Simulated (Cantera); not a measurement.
Standard-state values (1 bar) from the NASA 1993 polynomials, evaluated with Cantera. Values are per mole of reaction as written; species without (g) are pure solids or liquids, kept so even where they would boil at 1 bar.

6 LiCl(g) + 2 N(g) → 3 Cl2(g) + 2 Li3N, with ΔH° = -100.2 kJ and ΔS° = -789.5 J/K at 300 K.

Q: How far is the shortcut ΔG° ≈ ΔH°(300 K) − T·ΔS°(300 K) from the full temperature-dependent value at 875, 900, 925, 950, 975, 1000, 1025, 1050 K?

A: 
```
T (K)  shortcut (kJ)  full (kJ)  difference (kJ)  difference in log10 K
-----  -------------  ---------  ---------------  ---------------------
875            590.7      576.5             14.2                  -0.85
900            610.4      594.8             15.6                  -0.91
925            630.2      613.0             17.1                  -0.97
950            649.9      631.2             18.7                  -1.03
975            669.6      649.2             20.4                  -1.09
1000           689.4      667.2             22.2                  -1.16
1025           709.1      685.1             24.0                  -1.22
1050           728.8      702.9             25.9                  -1.29
```
The shortcut ignores the heat-capacity change of the reaction.
